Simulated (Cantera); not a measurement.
Cantera with NASA thermochemical tables; ideal gases at 1 bar, condensed phases pure. Values are per mole of reaction as written; species without (g) are pure solids or liquids, kept so even where they would boil at 1 bar.

Task: Between 425 and 775 K, where is each reaction favourable under standard conditions?
- 2 B + 2 NH4Cl → 3 H2(g) + 2 BN + 2 HCl(g)

Result: 
- 2 B + 2 NH4Cl → 3 H2(g) + 2 BN + 2 HCl(g): ΔG° is -309 kJ at 425 K and -505 kJ at 775 K; it stays negative (K > 1). ΔH° is -80 kJ and ΔS° 548 J/K at 775 K.
